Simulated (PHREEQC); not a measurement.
PHREEQC input (ion-association model, phreeqc.dat):

```
SOLUTION 1
  temp 44
  units mol/kgw
  pH 7 charge
  F 0.01717
  N(-3) 0.00045
  Si 0.00012
  P 0.0017
END
```

Output (species under 1e-12 mol/kgw left out):

```
Initial solution 1.

-----------------------------Solution composition------------------------------

	Elements           Molality       Moles

	F                 1.717e-02   1.717e-02
	N(-3)             4.500e-04   4.500e-04
	P                 1.700e-03   1.700e-03
	Si                1.200e-04   1.200e-04

----------------------------Description of solution----------------------------

                                       pH  =   2.509      Charge balance
                                       pe  =   4.000
    Specific Conductance (µS/cm,  44°C)  = 1882
                        Density (g/cm³)  =   0.99088
                               Volume (L)  =   1.00973
                        Activity of water  =   1.000
                 Ionic strength (mol/kgw)  =   3.868e-03
                       Mass of water (kg)  =   1.000e+00
                 Total alkalinity (eq/kg)  =  -1.842e-02
                       Temperature (°C)  =  44.00
                  Electrical balance (eq)  =  -4.418e-13
 Percent error, 100*(Cat-|An|)/(Cat+|An|)  =  -0.00
                               Iterations  =  13
                                  Total H  = 1.110356e+02
                                  Total O  = 5.551302e+01

----------------------------Distribution of species----------------------------

                                               Log       Log       Log    mole V
   Species          Molality    Activity  Molality  Activity     Gamma  cm³/mol

   H+              3.298e-03   3.094e-03    -2.482    -2.509    -0.028      0.00
   OH-             1.313e-11   1.224e-11   -10.882   -10.912    -0.031     -3.73
   H2O             5.551e+01   9.996e-01     1.744    -0.000     0.000     18.19
F             1.717e-02
   HF              1.392e-02   1.393e-02    -1.856    -1.856     0.000     13.18
   F-              2.260e-03   2.106e-03    -2.646    -2.677    -0.031     -1.36
   HF2-            1.342e-04   1.251e-04    -3.872    -3.903    -0.030     22.60
   SiF6-2          1.200e-04   9.118e-05    -3.921    -4.040    -0.119     43.26
N(-3)         4.500e-04
   NH4+            4.500e-04   4.188e-04    -3.347    -3.378    -0.031     18.30
   NH3             2.712e-10   2.715e-10    -9.567    -9.566     0.000     24.85
P             1.700e-03
   H2PO4-          1.114e-03   1.041e-03    -2.953    -2.983    -0.030     32.74
   H3PO4           5.861e-04   5.866e-04    -3.232    -3.232     0.000     48.22
   HPO4-2          3.036e-08   2.308e-08    -7.518    -7.637    -0.119      5.96
Si            1.200e-04
   SiF6-2          1.200e-04   9.118e-05    -3.921    -4.040    -0.119     43.26
   H4SiO4          3.889e-08   3.893e-08    -7.410    -7.410     0.000     50.81

------------------------------Saturation indices-------------------------------

  Phase               SI** log IAP   log K(317 K,   1 atm)

  Chalcedony       -4.07     -7.41   -3.34  SiO2
  H2(g)           -13.11    -16.25   -3.13  H2
  H2O(g)           -1.05     -0.00    1.05  H2O
  NH3(g)          -10.99     -9.57    1.43  NH3
  O2(g)           -51.12    -54.12   -3.00  O2
  Quartz           -3.69     -7.41   -3.72  SiO2
  SiO2(a)          -4.84     -7.41   -2.56  SiO2

**For a gas, SI = log10(fugacity). Fugacity = pressure * phi / 1 atm.
  For ideal gases, phi = 1.
```

No solid was allowed to form. Away from 25 °C the constants follow the database's enthalpies or fits; those with neither stay at their 25 °C values. SiF6-2 is the database's only silicon fluoride. Rows of some solids may be left out of the saturation table. The pe isn't typed and stays at its default of 4, so the indices of metals, sulfur and redox gases mean little. The printed conductance leaves out ions that have no diffusion coefficient in the database. Solids whose constants lack an enthalpy keep their 25 °C log K in the table.
